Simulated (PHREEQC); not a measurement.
Part of a PHREEQC output (ion-association model, wateq4f.dat) (species under 1e-09 mol/kgw left out):

```
Initial solution 1.

-----------------------------Solution composition------------------------------

	Elements           Molality       Moles

	C(4)              8.900e-04   8.900e-04
	Cs                1.400e-01   1.400e-01
	K                 1.780e-03   1.780e-03

----------------------------Description of solution----------------------------

                                       pH  =  11.710      Charge balance
                                       pe  =   4.000
                        Activity of water  =   0.995
                 Ionic strength (mol/kgw)  =   1.427e-01
                       Mass of water (kg)  =   1.000e+00
                 Total alkalinity (eq/kg)  =   1.418e-01
                       Total CO2 (mol/kg)  =   8.900e-04
                       Temperature (°C)  =  75.00
                  Electrical balance (eq)  =  -6.349e-10
 Percent error, 100*(Cat-|An|)/(Cat+|An|)  =  -0.00
                               Iterations  =  10
                                  Total H  = 1.111525e+02
                                  Total O  = 5.564890e+01

----------------------------Distribution of species----------------------------

                                               Log       Log       Log    mole V
   Species          Molality    Activity  Molality  Activity     Gamma  cm³/mol

   OH-             1.400e-01   9.970e-02    -0.854    -1.001    -0.147     (0)
   H2O             5.551e+01   9.952e-01     1.744    -0.002     0.000     18.48
C(4)          8.900e-04
   CO3-2           8.804e-04   2.750e-04    -3.055    -3.561    -0.505     (0)
   HCO3-           9.562e-06   7.148e-06    -5.019    -5.146    -0.126     (0)
Cs            1.400e-01
   Cs+             1.400e-01   1.036e-01    -0.854    -0.984    -0.131     (0)
K             1.780e-03
   K+              1.780e-03   1.274e-03    -2.750    -2.895    -0.145     (0)
O(0)          1.712e-09

------------------------------Saturation indices-------------------------------

  Phase               SI** log IAP   log K(348 K,   1 atm)

  CO2(g)           -8.66    -10.53   -1.87  CO2
  H2(g)           -31.42    -34.76   -3.34  H2
  H2O(g)           -0.40     -0.00    0.40  H2O
  O2(g)            -5.96     -9.05   -3.10  O2

**For a gas, SI = log10(fugacity). Fugacity = pressure * phi / 1 atm.
  For ideal gases, phi = 1.
```

Question: What share of the C does its main species hold, and what mean charge does dissolved C carry?

Answer: CO3-2 holds 99 % of the C; over all its species the charge per C is -1.99.

No solid was allowed to form. Complexes and solids missing from the database can't appear. Away from 25 °C the constants follow the database's enthalpies or fits; those with neither stay at their 25 °C values. Rows of some solids may be left out of the saturation table. The pe isn't typed and stays at its default of 4, so the indices of metals, sulfur and redox gases mean little. Solids whose constants lack an enthalpy keep their 25 °C log K in the table.
